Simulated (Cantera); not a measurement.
An adiabatic, constant-pressure homogeneous reactor starts with C₂H₄ : O₂ : N₂ = 1 : 1.88 : 7.05 (molar parts), equivalence ratio 1.6, at 1525 K and 1.00 bar.

Detailed kinetics in Cantera: GRI-Mech 3.0 (53 species, 325 reactions). GRI-Mech 3.0 was tuned for natural gas; its chemistry of ethylene as a main component is partial and can be far from experiment.

Predict: time of steepest temperature rise; temperature at 1.00 s; equilibrium temperature; x(O₂) at 1.00 s; x(H₂O) at 1.00 s; x(H₂O₂) at 1.00 s; x(OH) at 1.00 s.


| Property | Value |
|---|---|
| time of steepest temperature rise | 29.1 µs |
| temperature at 1.00 s | 2855 K |
| equilibrium temperature | 2855 K |
| x(O₂) at 1.00 s | 0.00203 (gas-phase equilibrium 0.00203) |
| x(H₂O) at 1.00 s | 0.0991 (gas-phase equilibrium 0.0991) |
| x(H₂O₂) at 1.00 s | 6.16e-8 (gas-phase equilibrium 6.16e-8) |
| x(OH) at 1.00 s | 0.0119 (gas-phase equilibrium 0.0119) |
